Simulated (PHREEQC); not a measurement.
Solution (77 °C): 7.7 mmol/kgw HBr, 16 mmol/kgw AlCl3 and 16 mmol/kgw CuCl2. Closed to the air; pH follows from the charge balance.

The numbers come from PHREEQC with the ion-association model, phreeqc.dat.

### Question
Give the saturation index SI = log(IAP/K) of Gibbsite (Al(OH)3), Al(OH)3(a) (Al(OH)3), before anything precipitates. Which could form?

### Answer
Gibbsite -1.72; Al(OH)3(a) -4.01. All of them are undersaturated. (pH 2.20.)

Away from 25 °C the constants follow the database's enthalpies or fits; those with neither stay at their 25 °C values.

A positive SI says that a solid can form, not how fast.
